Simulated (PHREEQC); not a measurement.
0.074 g of hydrous ferric oxide (600 m²/g; 0.2 weak and 0.005 strong sites per Fe, Dzombak-Morel constants, diffuse double layer) in 1 kg of water with 0.3 mol/kgw of an inert sodium salt and 3.3e-07 mol Na2HAsO4 and 5.8e-06 mol MnCl2, at 25 °C; the pH is set by adding NaOH or the inert anion's acid. The system is closed to oxygen. The system is closed to CO2. No solid was allowed to form.

Base run: PHREEQC, ion-association model, wateq4f.dat. Each further column changes one thing. The table gives Mn sorbed (%).

```csv
pH,base,no electrostatic term (-no_edl),background salt from 0.3 to 0.03 mol/kgw,oxide from 0.074 to 0.37 g/kgw,0.00023 mol/kgw CuSO4 added
3,0.0,0.0,0.0,0.0,0.0
4,0.0,0.0,0.0,0.0,0.0
5,0.0,0.0,0.0,0.1,0.0
6,1.1,2.3,1.2,5.1,0.0
7,27.4,43.2,31.0,70.4,0.0
8,80.8,83.3,86.4,99.1,0.6
9,99.2,95.7,99.7,100.0,25.5
```

The database has no arsenate complexes of Mn. The oxide is taken as insoluble; below pH 4 it would dissolve. In at least one series the solution becomes supersaturated in solids that the run did not let form, among them Tenorite, Brochantite, Antlerite. The database has no arsenate complexes of Cu, Mn. The database's constant for dissolved Cu(OH)2 is higher than later reviews accept.
